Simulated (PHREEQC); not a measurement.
PHREEQC input (Pitzer model, pitzer.dat):

```
SOLUTION 1
  temp 20
  units mol/kgw
  pH 7 charge
  Cl 8.02
  Mg 3.7
  Ba 0.2
  Na 0.22
END
```

Output (species under 1e-12 mol/kgw left out):

```
Initial solution 1.

-----------------------------Solution composition------------------------------

	Elements           Molality       Moles

	Ba                2.000e-01   2.000e-01
	Cl                8.020e+00   8.020e+00
	Mg                3.700e+00   3.700e+00
	Na                2.200e-01   2.200e-01

----------------------------Description of solution----------------------------

                                       pH  =   3.986      Charge balance
                                       pe  =   4.000
    Specific Conductance (µS/cm,  20°C)  = 123613
                        Density (g/cm³)  =   1.26501
                               Volume (L)  =   1.11207
                        Activity of water  =   0.597
                 Ionic strength (mol/kgw)  =   1.192e+01
                       Mass of water (kg)  =   1.000e+00
                 Total alkalinity (eq/kg)  =   2.179e-15
                       Temperature (°C)  =  20.00
                  Electrical balance (eq)  =  -2.693e-12
 Percent error, 100*(Cat-|An|)/(Cat+|An|)  =  -0.00
                               Iterations  =  19
                         Gamma iterations  =   7
                      Osmotic coefficient  =   2.36083
                         Density of water  =   0.99820
                                  Total H  = 1.110124e+02
                                  Total O  = 5.550622e+01

----------------------------Distribution of species----------------------------

                                                    MacInnes  MacInnes
                                MacInnes       Log       Log       Log    mole V
   Species          Molality    Activity  Molality  Activity     Gamma  cm³/mol

   H+              2.328e-06   1.033e-04    -5.633    -3.986     1.647      0.00
   OH-             2.823e-09   3.955e-11    -8.549   -10.403    -1.854     11.75
   H2O             5.551e+01   5.967e-01     1.744    -0.224     0.000     18.05
Ba            2.000e-01
   Ba+2            2.000e-01   3.611e-01    -0.699    -0.442     0.257     -1.14
Cl            8.020e+00
   Cl-             8.020e+00   6.320e+00     0.904     0.801    -0.103     20.73
Mg            3.700e+00
   Mg+2            3.700e+00   7.396e+02     0.568     2.869     2.301    -15.21
   MgOH+           2.325e-06   4.255e-06    -5.633    -5.371     0.262     (0)
Na            2.200e-01
   Na+             2.200e-01   1.476e+00    -0.658     0.169     0.827      2.34

------------------------------Saturation indices-------------------------------

  Phase               SI** log IAP   log K(293 K,   1 atm)

  Bischofite       -1.53      3.13    4.65  MgCl2:6H2O
  Brucite          -7.00    -17.94  -10.94  Mg(OH)2
  H2O(g)           -1.86     -0.22    1.63  H2O
  Halite           -0.60      0.97    1.57  NaCl
  MgCl2_2H2O      -10.96      4.02   14.98  MgCl2:2H2O
  MgCl2_4H2O       -3.51      3.57    7.08  MgCl2:4H2O

**For a gas, SI = log10(fugacity). Fugacity = pressure * phi / 1 atm.
  For ideal gases, phi = 1.
```

Precipitation was switched off in this run. Complexes and solids missing from the database can't appear. Rows of some solids may be left out of the saturation table. The pe isn't typed and stays at its default of 4, so the indices of metals, sulfur and redox gases mean little.
